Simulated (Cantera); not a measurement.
Cantera run:

```python
import numpy as np
import cantera as ct

gas_names = """
    C CCL CCL2 CCL3 CCL4 CH CHCL CHCL3 CH2 CH2CL2 CH3 CH3CL CH4 C2 C2CL2 C2CL4 C2CL6 C2H C2HCL
    C2H2,acetylene C2H2,vinylidene C2H3,vinyl C2H4 C2H5 C2H6 C3 C3H3,propargyl C3H4,allene C3H4,propyne
    C3H4,cyclo- C3H5,allyl C3H6,propylene C3H6,cyclo- C3H7,n-propyl C3H7,i-propyl C3H8 C4 C4H2
    C4H4,1,3-cyclo- C4H6,butadiene C4H6,2-butyne C4H6,cyclo- C4H8,1-butene C4H8,cis2-buten
    C4H8,tr2-butene C4H8,isobutene C4H8,cyclo- C4H9,n-butyl C4H9,i-butyl C4H9,s-butyl C4H9,t-butyl
    C4H10,isobutane C4H10,n-butane C5 C5H6,1,3cyclo- C5H8,cyclo- C5H10,1-pentene C5H10,cyclo-
    C5H11,pentyl C5H11,t-pentyl C5H12,n-pentane C5H12,i-pentane CH3C(CH3)2CH3 C6H2 C6H5,phenyl C6H6
    C6H10,cyclo- C6H12,1-hexene C6H12,cyclo- C6H13,n-hexyl C7H7,benzyl C7H8 C7H14,1-heptene
    C7H15,n-heptyl C7H16,n-heptane C8H8,styrene C8H10,ethylbenz C8H16,1-octene C8H17,n-octyl
    C8H18,isooctane C8H18,n-octane C9H19,n-nonyl C10H8,naphthale C10H21,n-decyl C12H9,o-bipheny
    C12H10,bipheny CL CL2 H HCL H2 Si SiC SiC2 SiC4H12 SiCL SiCL2 SiCL3 SiCL4 SiH SiHCL3 SiH2 SiH2CL2
    SiH3 SiH3CL SiH4 Si2 Si2C Si3
""".split()
cond_names = """
    C(gr) C6H6(L) C7H8(L) C8H18(L),n-octa Si(cr) Si(L) SiC(b)
""".split()


def load(file, names, dense=False):
    # The tables refer to 1 bar. Condensed volumes are neglected.
    table = {s.name: s for s in ct.Species.list_from_file(file)}
    out = []
    for n in names:
        d = dict(table[n].input_data)
        d["thermo"] = dict(d["thermo"], **{"reference-pressure": 1e5})
        if dense:
            d["equation-of-state"] = {"model": "constant-volume", "density": "1e6 g/cm^3"}
        out.append(ct.Species.from_dict(d))
    return out


gas = ct.Solution(thermo="ideal-gas", species=load("nasa_gas.yaml", gas_names))
cond = {s.name: ct.Solution(thermo="fixed-stoichiometry", species=[s], name=s.name)
        for s in load("nasa_condensed.yaml", cond_names, dense=True)}
atoms = {
    'SiCl4': {'Si': 1, 'CL': 4},
    'C2H2': {'C': 2, 'H': 2},
    'H2': {'H': 2},
    'HCl': {'H': 1, 'CL': 1},
}
top_T = {'C(gr)': 4500, 'SiC(b)': 3050}  # K; cautious upper limits of use, not melting points


def equilibrate(T, P, feed):
    n = {}
    for name, mol in feed.items():
        for a, k in atoms[name].items():
            n[a] = n.get(a, 0.0) + k * mol
    gas.TPX = T, P, n
    mass = sum(n.values()) * gas.mean_molecular_weight
    gas.equilibrate("TP")
    valid = [c for c in cond.values() if c.min_temp <= T <= top_T.get(c.name, c.max_temp)]
    mix = ct.Mixture([(gas, mass / gas.mean_molecular_weight)] + [(c, 0.0) for c in valid])
    mix.T, mix.P = T, P
    mix.equilibrate("TP", solver="vcs", rtol=1e-11, max_steps=5000)
    return mix


results = []
feed = {'SiCl4': 1, 'C2H2': 1.4, 'H2': 1.7, 'HCl': 0.15}  # mol
P = 1000  # Pa
for T in [1123, 1173, 1223, 1273, 1323, 1373, 1423]:
    mix = equilibrate(T, P, feed)
    results.append((T, P, feed, dict(zip(mix.species_names, mix.species_moles))))

top = {s: max(r[3][s] / sum(r[3][g] for g in gas_names) for r in results) for s in gas_names}
cols = sorted((s for s in top if top[s] > 0.0001), key=lambda s: -top[s])[:6]
seen = [c for c in cond_names if any(r[3].get(c, 0) > 1e-12 for r in results)]
print("log10 of partial pressures in bar; condensed amounts in mol")
print(f"{'T/K':>10s}" + "".join(f"{s[:9]:>10s}" for s in cols + seen))
for T, P, feed, n in results:
    ng = sum(n[g] for g in gas_names)
    print(f"{T:10.4g}" + "".join(f"{np.log10(max(n[s] / ng * P / 1e5, 1e-99)):10.3f}" for s in cols)
          + "".join(f"{n.get(c, 0):10.4g}" for c in seen))
```

Output:

```
log10 of partial pressures in bar; condensed amounts in mol
       T/K       HCL        H2     SiCL4     SiCL2     SiCL3    SiHCL3     C(gr)    SiC(b)
      1123    -2.406    -2.317    -2.922    -5.162    -4.589    -4.598     2.386    0.4134
      1173    -2.344    -2.357    -3.003    -4.820    -4.408    -4.648     2.309    0.4906
      1223    -2.293    -2.397    -3.097    -4.517    -4.258    -4.711     2.238    0.5618
      1273    -2.254    -2.436    -3.207    -4.250    -4.137    -4.788     2.177    0.6228
      1323    -2.224    -2.472    -3.336    -4.017    -4.045    -4.878      2.13      0.67
      1373    -2.203    -2.502    -3.487    -3.818    -3.985    -4.984     2.099    0.7008
      1423    -2.190    -2.525    -3.662    -3.652    -3.956    -5.107     2.086    0.7144
```

Method: chemical equilibrium by Gibbs-energy minimisation in Cantera with the NASA 1993 tables (ideal gas, pure condensed phases). The tables' values for SiCl3 are old estimates; treat these amounts as uncertain.
